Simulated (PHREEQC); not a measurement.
H2SO4 is added in steps, without added water, to 1 kg of water holding 0.031 mol/kgw NaH2PO4, 6e-05 mol/kgw HNO3 and 4.6e-06 mol/kgw H4SiO4, at 25 °C. Oxygen alone is held at its pressure in air (log pO2 = -0.68). No CO2 enters from the air. No solid was allowed to form.

Base run: PHREEQC, ion-association model, wateq4f.dat. Each further column changes one thing. The table gives pH.

| H2SO4 added (mol) | base | all activity coefficients set to 1 | Davies equation for every ion | Debye-Hückel limiting law | metal-ligand complexes left out |
|---|---|---|---|---|---|
| 0 | 4.49 | 4.60 | 4.49 | 4.47 | 4.50 |
| 0.00015 | 4.10 | 4.15 | 4.10 | 4.08 | 4.10 |
| 0.000375 | 3.78 | 3.82 | 3.78 | 3.77 | 3.78 |
| 0.000525 | 3.64 | 3.69 | 3.64 | 3.63 | 3.64 |
| 0.00075 | 3.49 | 3.54 | 3.50 | 3.49 | 3.49 |
| 0.0009 | 3.42 | 3.46 | 3.42 | 3.41 | 3.42 |
| 0.001125 | 3.32 | 3.36 | 3.32 | 3.31 | 3.32 |
| 0.001275 | 3.27 | 3.31 | 3.27 | 3.26 | 3.27 |
| 0.0015 | 3.19 | 3.24 | 3.20 | 3.19 | 3.20 |
| 0.00165 | 3.15 | 3.20 | 3.15 | 3.14 | 3.15 |
| 0.001875 | 3.10 | 3.14 | 3.10 | 3.09 | 3.10 |
| 0.002025 | 3.06 | 3.10 | 3.06 | 3.05 | 3.06 |
| 0.00225 | 3.01 | 3.06 | 3.01 | 3.00 | 3.01 |
| 0.0024 | 2.98 | 3.03 | 2.98 | 2.97 | 2.98 |

H3PO4, which wateq4f.dat lacks, is added to it with the constant of phreeqc.dat.
